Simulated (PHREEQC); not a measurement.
PHREEQC input (ion-association model, phreeqc.dat):

```
SOLUTION 1
  temp 20
  pressure 50
  units mmol/kgw
  pH 7 charge
  N(5) 2.8
  Cu(2) 1.4
  S(6) 0.34
  Cl 2.3
  Na 2.3
END
```

Output (species under 1e-12 mol/kgw left out):

```
Initial solution 1.

-----------------------------Solution composition------------------------------

	Elements           Molality       Moles

	Cl                2.300e-03   2.300e-03
	Cu(2)             1.400e-03   1.400e-03
	N(5)              2.800e-03   2.800e-03
	Na                2.300e-03   2.300e-03
	S(6)              3.400e-04   3.400e-04

----------------------------Description of solution----------------------------

                                       pH  =   3.209      Charge balance
                                       pe  =   4.000
    Specific Conductance (µS/cm,  20°C)  = 760
                        Density (g/cm³)  =   1.00079
                               Volume (L)  =   0.99964
                        Activity of water  =   1.000
                 Ionic strength (mol/kgw)  =   7.336e-03
                       Mass of water (kg)  =   1.000e+00
                 Total alkalinity (eq/kg)  =  -6.800e-04
                       Temperature (°C)  =  20.00
                           Pressure (atm)  = 50.00
                  Electrical balance (eq)  =  -3.253e-19
 Percent error, 100*(Cat-|An|)/(Cat+|An|)  =  -0.00
                               Iterations  =   9
                                  Total H  = 1.110131e+02
                                  Total O  = 5.551598e+01

----------------------------Distribution of species----------------------------

                                               Log       Log       Log    mole V
   Species          Molality    Activity  Molality  Activity     Gamma  cm³/mol

   H+              6.686e-04   6.175e-04    -3.175    -3.209    -0.035      0.00
   OH-             1.269e-11   1.159e-11   -10.896   -10.936    -0.039     -4.02
   H2O             5.551e+01   9.998e-01     1.744    -0.000     0.000     18.01
Cl            2.300e-03
   Cl-             2.295e-03   2.098e-03    -2.639    -2.678    -0.039     17.99
   CuCl+           4.558e-06   4.168e-06    -5.341    -5.380    -0.039      2.07
   CuCl2           4.394e-09   4.401e-09    -8.357    -8.356     0.001     24.79
Cu(2)         1.400e-03
   Cu+2            1.359e-03   9.663e-04    -2.867    -3.015    -0.148    -25.94
   CuSO4           3.690e-05   3.696e-05    -4.433    -4.432     0.001     12.42
   CuCl+           4.558e-06   4.168e-06    -5.341    -5.380    -0.039      2.07
   CuOH+           1.683e-08   1.539e-08    -7.774    -7.813    -0.039     (0)
   CuCl2           4.394e-09   4.401e-09    -8.357    -8.356     0.001     24.79
   Cu2(OH)2+2      8.939e-11   6.259e-11   -10.049   -10.204    -0.155     (0)
   Cu(OH)2         5.393e-11   5.402e-11   -10.268   -10.267     0.001     (0)
N(5)          2.800e-03
   NO3-            2.800e-03   2.554e-03    -2.553    -2.593    -0.040     28.97
Na            2.300e-03
   Na+             2.298e-03   2.104e-03    -2.639    -2.677    -0.038     -1.52
   NaSO4-          2.263e-06   2.076e-06    -5.645    -5.683    -0.038     13.99
S(6)          3.400e-04
   SO4-2           2.894e-04   2.040e-04    -3.538    -3.690    -0.152     13.74
   CuSO4           3.690e-05   3.696e-05    -4.433    -4.432     0.001     12.42
   HSO4-           1.141e-05   1.044e-05    -4.943    -4.981    -0.039     39.86
   NaSO4-          2.263e-06   2.076e-06    -5.645    -5.683    -0.038     13.99

------------------------------Saturation indices-------------------------------

  Phase               SI** log IAP   log K(293 K,  50 atm)

  H2(g)           -14.46    -17.57   -3.11  H2
  H2O(g)           -1.62     -0.00    1.62  H2O
  Halite           -6.93     -5.36    1.58  NaCl
  O2(g)           -56.04    -58.92   -2.88  O2

**For a gas, SI = log10(fugacity). Fugacity = pressure * phi / 1 atm.
  For ideal gases, phi = 1.
```

Precipitation was switched off in this run. Complexes and solids missing from the database can't appear. Under pressure, the constants of complexes without a molar volume in the database are unreliable. Rows of some solids may be left out of the saturation table. The pe isn't typed and stays at its default of 4, so the indices of metals, sulfur and redox gases mean little. Solids without a molar volume get a wrong pressure term in the table.
